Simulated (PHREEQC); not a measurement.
PHREEQC input (ion-association model, phreeqc.dat):

```
SOLUTION 1
  temp 81
  units mmol/kgw
  pH 7 charge
  S(6) 2.9
  N(-3) 2.9
END
```

Output:

```
Initial solution 1.

-----------------------------Solution composition------------------------------

	Elements           Molality       Moles

	N(-3)             2.900e-03   2.900e-03
	S(6)              2.900e-03   2.900e-03

----------------------------Description of solution----------------------------

                                       pH  =   2.759      Charge balance
                                       pe  =   4.000
    Specific Conductance (µS/cm,  81°C)  = 2871
                        Density (g/cm³)  =   0.97137
                               Volume (L)  =   1.02982
                        Activity of water  =   1.000
                 Ionic strength (mol/kgw)  =   6.606e-03
                       Mass of water (kg)  =   1.000e+00
                 Total alkalinity (eq/kg)  =  -2.900e-03
                       Temperature (°C)  =  81.00
                  Electrical balance (eq)  =   8.091e-13
 Percent error, 100*(Cat-|An|)/(Cat+|An|)  =   0.00
                               Iterations  =   6
                                  Total H  = 1.110269e+02
                                  Total O  = 5.551782e+01

----------------------------Distribution of species----------------------------

                                               Log       Log       Log    mole V
   Species          Molality    Activity  Molality  Activity     Gamma  cm³/mol

   H+              1.900e-03   1.743e-03    -2.721    -2.759    -0.037      0.00
   OH-             1.704e-10   1.545e-10    -9.769    -9.811    -0.042     -4.62
   H2O             5.551e+01   9.999e-01     1.744    -0.000     0.000     18.55
H(0)          2.687e-17
   H2              1.344e-17   1.346e-17   -16.872   -16.871     0.001     28.57
N(-3)         2.900e-03
   NH4+            2.853e-03   2.581e-03    -2.545    -2.588    -0.044     17.93
   NH4SO4-         4.653e-05   4.225e-05    -4.332    -4.374    -0.042     47.00
   NH3             2.296e-08   2.299e-08    -7.639    -7.638     0.001     24.32
O(0)          0.000e+00
   O2              0.000e+00   0.000e+00   -43.424   -43.423     0.001     33.21
S(6)          2.900e-03
   SO4-2           1.853e-03   1.271e-03    -2.732    -2.896    -0.164     15.19
   HSO4-           1.000e-03   9.082e-04    -3.000    -3.042    -0.042     41.33
   NH4SO4-         4.653e-05   4.225e-05    -4.332    -4.374    -0.042     47.00

------------------------------Saturation indices-------------------------------

  Phase               SI** log IAP   log K(354 K,   1 atm)

  H2(g)           -13.74    -16.87   -3.13  H2
  H2O(g)           -0.32     -0.00    0.32  H2O
  NH3(g)           -8.48     -7.64    0.85  NH3
  O2(g)           -40.32    -43.42   -3.11  O2

**For a gas, SI = log10(fugacity). Fugacity = pressure * phi / 1 atm.
  For ideal gases, phi = 1.
```

No solid was allowed to form. At this temperature some constants are extrapolated from 25 °C, and those without enthalpy data are left unchanged. Rows of some solids may be left out of the saturation table. The pe isn't typed and stays at its default of 4, so the indices of metals, sulfur and redox gases mean little. Solids whose constants lack an enthalpy keep their 25 °C log K in the table.
